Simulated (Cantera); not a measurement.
Standard-state values (1 bar) from the NASA 1993 polynomials, evaluated with Cantera. Values are per mole of reaction as written; species without (g) are pure solids or liquids, kept so even where they would boil at 1 bar.

3 H2(g) + 2 O3(g) + 6 Li ⇌ 6 LiOH

```json
[
 {"T (K)": "300", "ΔH° (kJ)": "-3193.3", "ΔS° (J/K)": "-787.2", "ΔG° (kJ)": "-2957.1", "log10 K": "514.87", "condensed phases": "Li(s), LiOH(s)"},
 {"T (K)": "1298", "ΔH° (kJ)": "[?]", "ΔS° (J/K)": "[?]", "ΔG° (kJ)": "[?]", "log10 K": "[?]", "condensed phases": "Li(l), LiOH(l)"},
 {"T (K)": "1398", "ΔH° (kJ)": "[?]", "ΔS° (J/K)": "[?]", "ΔG° (kJ)": "[?]", "log10 K": "[?]", "condensed phases": "Li(l), LiOH(l)"},
 {"T (K)": "1498", "ΔH° (kJ)": "[?]", "ΔS° (J/K)": "[?]", "ΔG° (kJ)": "[?]", "log10 K": "[?]", "condensed phases": "Li(l), LiOH(l)"},
 {"T (K)": "1598", "ΔH° (kJ)": "[?]", "ΔS° (J/K)": "[?]", "ΔG° (kJ)": "[?]", "log10 K": "[?]", "condensed phases": "Li(l), LiOH(l)"},
 {"T (K)": "1698", "ΔH° (kJ)": "-2939.2", "ΔS° (J/K)": "-521.0", "ΔG° (kJ)": "-2054.5", "log10 K": "63.20", "condensed phases": "Li(l), LiOH(l)"},
 {"T (K)": "1798", "ΔH° (kJ)": "-2927.6", "ΔS° (J/K)": "-514.4", "ΔG° (kJ)": "-2002.7", "log10 K": "58.18", "condensed phases": "Li(l), LiOH(l)"},
 {"T (K)": "1898", "ΔH° (kJ)": "-2916.8", "ΔS° (J/K)": "-508.6", "ΔG° (kJ)": "-1951.6", "log10 K": "53.71", "condensed phases": "Li(l), LiOH(l)"}
]
```

Some entries are withheld; supply them.


- 1298, ΔH° (kJ): -2991.8
- 1298, ΔS° (J/K): -556.5
- 1298, ΔG° (kJ): -2269.5
- 1298, log10 K: 91.33
- 1398, ΔH° (kJ): -2977.9
- 1398, ΔS° (J/K): -546.1
- 1398, ΔG° (kJ): -2214.4
- 1398, log10 K: 82.74
- 1498, ΔH° (kJ): -2964.4
- 1498, ΔS° (J/K): -536.8
- 1498, ΔG° (kJ): -2160.2
- 1498, log10 K: 75.32
- 1598, ΔH° (kJ): -2951.5
- 1598, ΔS° (J/K): -528.5
- 1598, ΔG° (kJ): -2107.0
- 1598, log10 K: 68.87
